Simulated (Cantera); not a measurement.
A Cantera script and what it prints.

```python
import numpy as np
import cantera as ct

gas_names = """
    N BF3 F2
""".split()
cond_names = """
    BN(s)
""".split()


def load(file, names, dense=False):
    # The tables refer to 1 bar. Condensed volumes are neglected.
    table = {s.name: s for s in ct.Species.list_from_file(file)}
    out = []
    for n in names:
        d = dict(table[n].input_data)
        d["thermo"] = dict(d["thermo"], **{"reference-pressure": 1e5})
        if dense:
            d["equation-of-state"] = {"model": "constant-volume", "density": "1e6 g/cm^3"}
        out.append(ct.Species.from_dict(d))
    return out


species = {s.name: s for s in load("nasa_gas.yaml", gas_names) + load("nasa_condensed.yaml", cond_names)}
# Each term lists the table entries of one substance; the one whose range holds T is used.
reactions = {
    '2 N(g) + 2 BF3(g) = 3 F2(g) + 2 BN':
        [(-2, ['N']), (-2, ['BF3']), (3, ['F2']), (2, ['BN(s)'])],
}


def pick(names, T):
    return next(species[n] for n in names if species[n].thermo.min_temp <= T <= species[n].thermo.max_temp)


results = []
for label, terms in reactions.items():
    print(label)
    print("     T/K   dH/kJ  dS/(J/K)   dG/kJ   log10 K")
    for T in [1148, 1248, 1348, 1448, 1548, 1648, 1748]:
        used = [(nu, pick(names, T)) for nu, names in terms]
        dH = sum(nu * s.thermo.h(T) for nu, s in used) / 1e6
        dS = sum(nu * s.thermo.s(T) for nu, s in used) / 1e3
        dG = dH - T * dS / 1e3
        logK = -dG * 1e6 / (ct.gas_constant * T * np.log(10))
        results.append((label, T, dH, dS, dG, logK, [s.name for _, s in used]))
        print(f"{T:8g} {dH:8.1f} {dS:8.1f} {dG:8.1f} {logK:8.2f}")
```

Output:

```
2 N(g) + 2 BF3(g) = 3 F2(g) + 2 BN
     T/K   dH/kJ  dS/(J/K)   dG/kJ   log10 K
    1148    825.4   -177.8   1029.6   -46.85
    1248    826.3   -177.1   1047.3   -43.84
    1348    827.4   -176.3   1065.0   -41.27
    1448    828.4   -175.5   1082.6   -39.05
    1548    829.6   -174.8   1100.1   -37.12
    1648    830.7   -174.0   1117.6   -35.42
    1748    831.9   -173.3   1134.9   -33.91
```

Standard-state values (1 bar) from the NASA 1993 polynomials, evaluated with Cantera. Condensed species are held in their standard states even where they would react or evaporate.
